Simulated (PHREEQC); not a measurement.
Part of a PHREEQC output (ion-association model, phreeqc.dat) (species under 1e-09 mol/kgw left out):

```
Initial solution 1.

-----------------------------Solution composition------------------------------

	Elements           Molality       Moles

	C(4)              3.800e-02   3.800e-02
	Cl                1.100e-04   1.100e-04
	K                 2.011e-02   2.011e-02
	Na                3.800e-02   3.800e-02
	P                 1.000e-02   1.000e-02

----------------------------Description of solution----------------------------

                                       pH  =   8.267      Charge balance
                                       pe  =   4.000
    Specific Conductance (µS/cm,  25°C)  = 5001
                        Density (g/cm³)  =   1.00080
                               Volume (L)  =   1.00413
                        Activity of water  =   0.998
                 Ionic strength (mol/kgw)  =   6.676e-02
                       Mass of water (kg)  =   1.000e+00
                 Total alkalinity (eq/kg)  =   4.800e-02
                       Total CO2 (mol/kg)  =   3.800e-02
                       Temperature (°C)  =  25.00
                  Electrical balance (eq)  =  -7.726e-11
 Percent error, 100*(Cat-|An|)/(Cat+|An|)  =  -0.00
                               Iterations  =   7
                                  Total H  = 1.110597e+02
                                  Total O  = 5.565986e+01

----------------------------Distribution of species----------------------------

                                               Log       Log       Log    mole V
   Species          Molality    Activity  Molality  Activity     Gamma  cm³/mol

   OH-             2.363e-06   1.870e-06    -5.627    -5.728    -0.102     -3.82
   H+              6.417e-09   5.403e-09    -8.193    -8.267    -0.075      0.00
   H2O             5.551e+01   9.982e-01     1.744    -0.001     0.000     18.07
C(4)          3.800e-02
   HCO3-           3.639e-02   2.955e-02    -1.439    -1.529    -0.090     25.05
   CO3-2           5.896e-04   2.565e-04    -3.229    -3.591    -0.361     -4.38
   NaHCO3          4.901e-04   4.977e-04    -3.310    -3.303     0.007      1.80
   CO2             3.541e-04   3.596e-04    -3.451    -3.444     0.007     34.43
   NaCO3-          1.778e-04   1.431e-04    -3.750    -3.844    -0.095     -0.51
   (CO2)2          2.338e-09   2.374e-09    -8.631    -8.625     0.007     68.87
Cl            1.100e-04
   Cl-             1.100e-04   8.746e-05    -3.959    -4.058    -0.100     18.29
K             2.011e-02
   K+              1.996e-02   1.583e-02    -1.700    -1.800    -0.101      9.20
   KHPO4-          1.484e-04   1.205e-04    -3.829    -3.919    -0.090     38.40
Na            3.800e-02
   Na+             3.705e-02   2.995e-02    -1.431    -1.524    -0.092     -1.17
   NaHCO3          4.901e-04   4.977e-04    -3.310    -3.303     0.007      1.80
   NaHPO4-         2.806e-04   2.279e-04    -3.552    -3.642    -0.090     38.32
   NaCO3-          1.778e-04   1.431e-04    -3.750    -3.844    -0.095     -0.51
P             1.000e-02
   HPO4-2          9.150e-03   3.903e-03    -2.039    -2.409    -0.370      7.57
   H2PO4-          4.182e-04   3.396e-04    -3.379    -3.469    -0.090     33.50
   NaHPO4-         2.806e-04   2.279e-04    -3.552    -3.642    -0.090     38.32
   KHPO4-          1.484e-04   1.205e-04    -3.829    -3.919    -0.090     38.40
   PO4-3           2.501e-06   3.256e-07    -5.602    -6.487    -0.885    -21.38

------------------------------Saturation indices-------------------------------

  Phase               SI** log IAP   log K(298 K,   1 atm)

  CO2(g)           -1.98     -3.44   -1.47  CO2
  H2(g)           -24.58    -27.68   -3.10  H2
  H2O(g)           -1.50     -0.00    1.50  H2O
  Halite           -7.15     -5.58    1.57  NaCl
  O2(g)           -34.12    -37.01   -2.89  O2
  Sylvite          -6.76     -5.86    0.90  KCl

**For a gas, SI = log10(fugacity). Fugacity = pressure * phi / 1 atm.
  For ideal gases, phi = 1.
```

**Question.** What share of the P does its main species hold, and what mean charge does dissolved P carry?

**Answer.** HPO4-2 holds 92 % of the P; over all its species the charge per P is -1.92.

No solid was allowed to form. Species that the database lacks are ignored. Rows of some solids may be left out of the saturation table. The pe isn't typed and stays at its default of 4, so the indices of metals, sulfur and redox gases mean little.
